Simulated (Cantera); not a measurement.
Feed: 1 mol Ti(NMe2)4, 9.8 mol N2, 0.72 mol CH4, held at 22.0 Pa.

Cantera equilibrium calculation (NASA polynomials, part measured and part estimated; ideal gas, pure solids and liquids). Candidate condensed phases: C, C6H6, C7H8, C8H18, Ti, TiC, TiN; 93 gas species. The feed counts by its element totals alone. TiC: taken at fixed stoichiometry. Equilibrium is a limit: real reactors are often held back by kinetics, nucleation or transport. All values below are at 1600 °C.

Base state: H2 0.506, N2 0.458, H 0.0310, HCN 0.00416, HNC 0.000185, C2H2 (acetylene) 0.000158 (mole fractions); condensed: C(graphite) + TiC(s).

**Question.** What changes in the equilibrium state with this change: Ti(NMe2)4 replaced by Ti(OiPr)4?

**Answer.** 
```json
[
 {"species": "H2", "before": "0.506", "after": "0.502"},
 {"species": "N2", "before": "0.458", "after": "0.328"},
 {"species": "CO", "before": "0", "after": "0.135"},
 {"species": "H", "before": "0.0310", "after": "0.0308"},
 {"species": "HCN", "before": "0.00416", "after": "0.00351"},
 {"species": "HNC", "before": "0.000185", "after": "0.000156"},
 {"species": "C2H2 (acetylene)", "before": "0.000158", "after": "0.000157"},
 {"species": "C(graphite), mol", "before": "7.60", "after": "7.60"},
 {"species": "TiC(s), mol", "before": "1.000", "after": "1.000"}
]
```
Further candidate phases: H2O, TiO, TiO2, Ti2O3, Ti3O5, Ti4O7.

**Question.** What changes in the equilibrium state with this change: Ti(NMe2)4 replaced by Ti?

**Answer.** 
| species | before | after |
|---|---|---|
| N2 | 0.458 | 0.864 |
| H2 | 0.506 | 0.121 |
| H | 0.0310 | 0.0151 |
| Ti | 2.51e-7 | 1.69e-5 |
| C2H2 (acetylene) | 0.000158 | 8.34e-9 |
| HCN | 0.00416 | 4.15e-5 |
| HNC | 0.000185 | 1.84e-6 |
| C(graphite), mol | 7.60 | 0 |
| TiC(s), mol | 1.000 | 0.720 |
| TiN(s), mol | 0 | 0.280 |
Mutual solubility and eutectic melting of coexisting phases are not modelled. TiN, TiC: taken at fixed stoichiometry. Condensed phases not in the tables: solid solutions among these carbides, nitrides and lower oxides.
